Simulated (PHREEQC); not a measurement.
Dissolve 0.034 mol/kgw ZnCl2, 0.24 mol/kgw NaOH and 0.0081 mol/kgw HCl at 25 °C. Closed to the air; pH follows from the charge balance.

All values are PHREEQC results (ion-association model, wateq4f.dat), not measurements.

**Question.** Give the saturation index SI = log(IAP/K) of Zincite(c) (ZnO), Zn(OH)2-a (Zn(OH)2), Zn(OH)2-e (Zn(OH)2), Halite (NaCl), Zn5(OH)8Cl2 (Zn5(OH)8Cl2), before anything precipitates. Which could form?

**Answer.** Zincite(c) +2.22; Zn(OH)2-a +0.90; Zn(OH)2-e +1.85; Halite -3.62; Zn5(OH)8Cl2 -0.01. Supersaturated: Zincite(c), Zn(OH)2-a, Zn(OH)2-e. (pH 12.86.)

A positive SI says that a solid can form, not how fast.
